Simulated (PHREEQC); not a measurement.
PHREEQC input (ion-association model, phreeqc.dat):

```
SOLUTION 1
  temp 25
  units mol/kgw
  pH 7 charge
  F 0.290052
  N(-3) 5.2e-05
  P 3.4e-05
  C(4) 1 CO2(g) -1
END
```

Output (species under 1e-08 mol/kgw left out):

```
Initial solution 1.

-----------------------------Solution composition------------------------------

	Elements           Molality       Moles

	C(4)              3.385e-03   3.385e-03  Equilibrium with CO2(g)
	F                 2.901e-01   2.901e-01
	N(-3)             5.200e-05   5.200e-05
	P                 3.400e-05   3.400e-05

----------------------------Description of solution----------------------------

                                       pH  =   1.726      Charge balance
                                       pe  =   4.000
    Specific Conductance (µS/cm,  25°C)  = 7250
                        Density (g/cm³)  =   0.99943
                               Volume (L)  =   1.00653
                        Activity of water  =   0.995
                 Ionic strength (mol/kgw)  =   2.124e-02
                       Mass of water (kg)  =   1.000e+00
                 Total alkalinity (eq/kg)  =  -2.900e-01
                       Total CO2 (mol/kg)  =   3.385e-03
                       Temperature (°C)  =  25.00
                  Electrical balance (eq)  =  -9.742e-12
 Percent error, 100*(Cat-|An|)/(Cat+|An|)  =  -0.00
                               Iterations  =  12
                                  Total H  = 1.113027e+02
                                  Total O  = 5.551312e+01

----------------------------Distribution of species----------------------------

                                               Log       Log       Log    mole V
   Species          Molality    Activity  Molality  Activity     Gamma  cm³/mol

   H+              2.118e-02   1.880e-02    -1.674    -1.726    -0.052      0.00
   H2O             5.551e+01   9.948e-01     1.744    -0.002     0.000     18.07
C(4)          3.385e-03
   CO2             3.384e-03   3.401e-03    -2.471    -2.468     0.002     34.43
   (CO2)2          2.113e-07   2.123e-07    -6.675    -6.673     0.002     68.87
   HCO3-           9.172e-08   8.006e-08    -7.038    -7.097    -0.059     24.84
F             2.901e-01
   HF              2.583e-01   2.595e-01    -0.588    -0.586     0.002     12.50
   F-              1.066e-02   9.207e-03    -1.972    -2.036    -0.064     -1.21
   HF2-            1.057e-02   9.168e-03    -1.976    -2.038    -0.062     22.17
N(-3)         5.200e-05
   NH4+            5.200e-05   4.463e-05    -4.284    -4.350    -0.066     18.06
P             3.400e-05
   H3PO4           2.401e-05   2.413e-05    -4.620    -4.617     0.002     47.41
   H2PO4-          9.989e-06   8.719e-06    -5.000    -5.060    -0.059     33.34

------------------------------Saturation indices-------------------------------

  Phase               SI** log IAP   log K(298 K,   1 atm)

  CO2(g)           -1.00     -2.47   -1.47  CO2	 Pressure   0.1 atm, phi 0.999
  H2(g)           -11.50    -14.60   -3.10  H2
  H2O(g)           -1.51     -0.00    1.50  H2O
  NH3(g)          -13.66    -11.87    1.80  NH3
  O2(g)           -60.29    -63.18   -2.89  O2

**For a gas, SI = log10(fugacity). Fugacity = pressure * phi / 1 atm.
  For ideal gases, phi = 1.
```

No solid was allowed to form. Rows of some solids may be left out of the saturation table. The pe isn't typed and stays at its default of 4, so the indices of metals, sulfur and redox gases mean little. The printed conductance leaves out ions that have no diffusion coefficient in the database.
